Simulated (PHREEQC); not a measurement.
Part of a PHREEQC output (ion-association model, phreeqc.dat) (species under 1e-09 mol/kgw left out):

```
Initial solution 1.

-----------------------------Solution composition------------------------------

	Elements           Molality       Moles

	Cl                1.200e-02   1.200e-02
	S(6)              3.400e-02   3.400e-02
	Zn                3.400e-02   3.400e-02

----------------------------Description of solution----------------------------

                                       pH  =   2.355      Charge balance
                                       pe  =   4.000
    Specific Conductance (µS/cm,  60°C)  = 10726
                        Density (g/cm³)  =   0.98863
                               Volume (L)  =   1.01750
                        Activity of water  =   0.999
                 Ionic strength (mol/kgw)  =   8.238e-02
                       Mass of water (kg)  =   1.000e+00
                 Total alkalinity (eq/kg)  =  -1.200e-02
                       Temperature (°C)  =  60.00
                  Electrical balance (eq)  =   1.618e-16
 Percent error, 100*(Cat-|An|)/(Cat+|An|)  =   0.00
                               Iterations  =  12
                                  Total H  = 1.110244e+02
                                  Total O  = 5.564222e+01

----------------------------Distribution of species----------------------------

                                               Log       Log       Log    mole V
   Species          Molality    Activity  Molality  Activity     Gamma  cm³/mol

   H+              5.357e-03   4.414e-03    -2.271    -2.355    -0.084      0.00
   H2O             5.551e+01   9.988e-01     1.744    -0.001     0.000     18.32
Cl            1.200e-02
   Cl-             1.107e-02   8.502e-03    -1.956    -2.071    -0.115     18.38
   ZnCl+           9.120e-04   7.027e-04    -3.040    -3.153    -0.113      8.73
   ZnCl2           6.962e-06   7.095e-06    -5.157    -5.149     0.008     56.45
   ZnCl3-          1.060e-07   8.167e-08    -6.975    -7.088    -0.113     18.41
   ZnCl4-2         1.183e-09   4.461e-10    -8.927    -9.351    -0.423    148.95
S(6)          3.400e-02
   SO4-2           1.369e-02   5.124e-03    -1.864    -2.290    -0.427     17.34
   ZnSO4           1.157e-02   1.180e-02    -1.936    -1.928     0.008     17.98
   HSO4-           6.643e-03   5.178e-03    -2.178    -2.286    -0.108     41.70
   Zn(SO4)2-2      1.046e-03   3.860e-04    -2.980    -3.413    -0.433      7.78
Zn            3.400e-02
   Zn+2            2.046e-02   7.716e-03    -1.689    -2.113    -0.423    -26.59
   ZnSO4           1.157e-02   1.180e-02    -1.936    -1.928     0.008     17.98
   Zn(SO4)2-2      1.046e-03   3.860e-04    -2.980    -3.413    -0.433      7.78
   ZnCl+           9.120e-04   7.027e-04    -3.040    -3.153    -0.113      8.73
   ZnCl2           6.962e-06   7.095e-06    -5.157    -5.149     0.008     56.45
   ZnCl3-          1.060e-07   8.167e-08    -6.975    -7.088    -0.113     18.41
   ZnOH+           2.644e-08   2.060e-08    -7.578    -7.686    -0.108     (0)
   ZnCl4-2         1.183e-09   4.461e-10    -8.927    -9.351    -0.423    148.95

------------------------------Saturation indices-------------------------------

  Phase               SI** log IAP   log K(333 K,   1 atm)

  H2(g)           -12.86    -16.00   -3.14  H2
  H2O(g)           -0.71     -0.00    0.71  H2O
  O2(g)           -47.22    -50.28   -3.06  O2
  Zn(OH)2(e)       -8.90      2.60   11.50  Zn(OH)2

**For a gas, SI = log10(fugacity). Fugacity = pressure * phi / 1 atm.
  For ideal gases, phi = 1.
```

What share of the Zn does its main species hold, and what mean charge does dissolved Zn carry?

Zn+2 holds 60 % of the Zn; over all its species the charge per Zn is 1.17.

This is a speciation only: nothing precipitates in the calculation. At this temperature some constants are extrapolated from 25 °C, and those without enthalpy data are left unchanged. Rows of some solids may be left out of the saturation table. The pe isn't typed and stays at its default of 4, so the indices of metals, sulfur and redox gases mean little. The printed conductance leaves out ions that have no diffusion coefficient in the database. Solids whose constants lack an enthalpy keep their 25 °C log K in the table.
